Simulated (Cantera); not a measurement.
Input (Python, Cantera) and output of one run.

```python
import numpy as np
import cantera as ct

gas_names = [...]  # 105 gases of nasa_gas.yaml made of C, H, N, Si
cond_names = """
    C(gr) C6H6(L) C7H8(L) C8H18(L),n-octa Si(cr) Si(L) SiC(b) Si3N4(a)
""".split()


# ... load() reads the species with a 1 bar reference pressure and builds the phases ...
atoms = {
    'Si3N4': {'Si': 3, 'N': 4},
    'C': {'C': 1},
    'H2': {'H': 2},
}
top_T = {'C(gr)': 4500, 'SiC(b)': 3050, 'Si3N4(a)': 2400}  # K; cautious upper limits of use, not melting points


# ... equilibrate(T, P, feed) seeds the gas with the atoms and calls Mixture.equilibrate('TP', solver="vcs", rtol=1e-11, max_steps=5000) ...
results = []
feed = {'Si3N4': 1, 'C': 0.017, 'H2': 7.6}  # mol
for P in [1, 4, 16, 63, 250, 1000, 4000, 16000, 63000, 250000, 1000000]:
    for T in [1400, 1550, 1700, 1850, 2000, 2150, 2300, 2450, 2600, 2750, 2900]:
        mix = equilibrate(T, P, feed)
        results.append((T, P, feed, dict(zip(mix.species_names, mix.species_moles))))

for T, P, feed, n in results:
    print(f"{T:7g} {P:10.4g}  " + (" + ".join(c for c in cond_names if n.get(c, 0) > 1e-12) or "gas only"))
```

Output:

```
   1400          1  Si(cr) + SiC(b)
   1550          1  Si(cr) + SiC(b)
   1700          1  Si(L) + SiC(b)
   1850          1  gas only
   2000          1  gas only
   2150          1  gas only
   2300          1  gas only
   2450          1  gas only
   2600          1  gas only
   2750          1  gas only
   2900          1  gas only
   1400          4  Si(cr) + SiC(b) + Si3N4(a)
   1550          4  Si(cr) + SiC(b)
   1700          4  Si(L) + SiC(b)
   1850          4  Si(L)
   2000          4  gas only
   2150          4  gas only
   2300          4  gas only
   2450          4  gas only
   2600          4  gas only
   2750          4  gas only
   2900          4  gas only
   1400         16  Si(cr) + SiC(b) + Si3N4(a)
   1550         16  Si(cr) + SiC(b)
   1700         16  Si(L) + SiC(b)
   1850         16  Si(L) + SiC(b)
   2000         16  gas only
   2150         16  gas only
   2300         16  gas only
   2450         16  gas only
   2600         16  gas only
   2750         16  gas only
   2900         16  gas only
   1400         63  Si(cr) + SiC(b) + Si3N4(a)
   1550         63  Si(cr) + SiC(b) + Si3N4(a)
   1700         63  Si(L) + SiC(b)
   1850         63  Si(L) + SiC(b)
   2000         63  Si(L)
   2150         63  gas only
   2300         63  gas only
   2450         63  gas only
   2600         63  gas only
   2750         63  gas only
   2900         63  gas only
   1400        250  Si(cr) + SiC(b) + Si3N4(a)
   1550        250  Si(cr) + SiC(b) + Si3N4(a)
   1700        250  Si(L) + SiC(b)
   1850        250  Si(L) + SiC(b)
   2000        250  Si(L) + SiC(b)
   2150        250  Si(L)
   2300        250  gas only
   2450        250  gas only
   2600        250  gas only
   2750        250  gas only
   2900        250  gas only
   1400       1000  SiC(b) + Si3N4(a)
   1550       1000  Si(cr) + SiC(b) + Si3N4(a)
   1700       1000  Si(L) + SiC(b) + Si3N4(a)
   1850       1000  Si(L) + SiC(b)
   2000       1000  Si(L) + SiC(b)
   2150       1000  Si(L)
   2300       1000  Si(L)
   2450       1000  gas only
   2600       1000  gas only
   2750       1000  gas only
   2900       1000  gas only
   1400       4000  SiC(b) + Si3N4(a)
   1550       4000  Si(cr) + SiC(b) + Si3N4(a)
   1700       4000  Si(L) + SiC(b) + Si3N4(a)
   1850       4000  Si(L) + SiC(b)
   2000       4000  Si(L) + SiC(b)
   2150       4000  Si(L) + SiC(b)
   2300       4000  Si(L)
   2450       4000  Si(L)
   2600       4000  gas only
   2750       4000  gas only
   2900       4000  gas only
   1400    1.6e+04  SiC(b) + Si3N4(a)
   1550    1.6e+04  SiC(b) + Si3N4(a)
   1700    1.6e+04  Si(L) + SiC(b) + Si3N4(a)
   1850    1.6e+04  Si(L) + SiC(b) + Si3N4(a)
   2000    1.6e+04  Si(L) + SiC(b)
   2150    1.6e+04  Si(L) + SiC(b)
   2300    1.6e+04  Si(L)
   2450    1.6e+04  Si(L)
   2600    1.6e+04  Si(L)
   2750    1.6e+04  Si(L)
   2900    1.6e+04  gas only
   1400    6.3e+04  SiC(b) + Si3N4(a)
   1550    6.3e+04  SiC(b) + Si3N4(a)
   1700    6.3e+04  Si(L) + SiC(b) + Si3N4(a)
   1850    6.3e+04  Si(L) + SiC(b) + Si3N4(a)
   2000    6.3e+04  Si(L) + SiC(b)
   2150    6.3e+04  Si(L) + SiC(b)
   2300    6.3e+04  Si(L)
   2450    6.3e+04  Si(L)
   2600    6.3e+04  Si(L)
   2750    6.3e+04  Si(L)
   2900    6.3e+04  Si(L)
   1400    2.5e+05  SiC(b) + Si3N4(a)
   1550    2.5e+05  SiC(b) + Si3N4(a)
   1700    2.5e+05  SiC(b) + Si3N4(a)
   1850    2.5e+05  Si(L) + SiC(b) + Si3N4(a)
   2000    2.5e+05  Si(L) + SiC(b) + Si3N4(a)
   2150    2.5e+05  Si(L) + SiC(b)
   2300    2.5e+05  Si(L)
   2450    2.5e+05  Si(L)
   2600    2.5e+05  Si(L)
   2750    2.5e+05  Si(L)
   2900    2.5e+05  Si(L)
   1400      1e+06  SiC(b) + Si3N4(a)
   1550      1e+06  SiC(b) + Si3N4(a)
   1700      1e+06  SiC(b) + Si3N4(a)
   1850      1e+06  Si(L) + SiC(b) + Si3N4(a)
   2000      1e+06  Si(L) + SiC(b) + Si3N4(a)
   2150      1e+06  Si(L) + SiC(b) + Si3N4(a)
   2300      1e+06  Si(L)
   2450      1e+06  Si(L)
   2600      1e+06  Si(L)
   2750      1e+06  Si(L)
   2900      1e+06  Si(L)
```

Equilibrium computed with Cantera from the NASA thermochemical tables; the gas is ideal and each condensed phase is pure. Mutual solubility and eutectic melting of coexisting phases are not modelled.
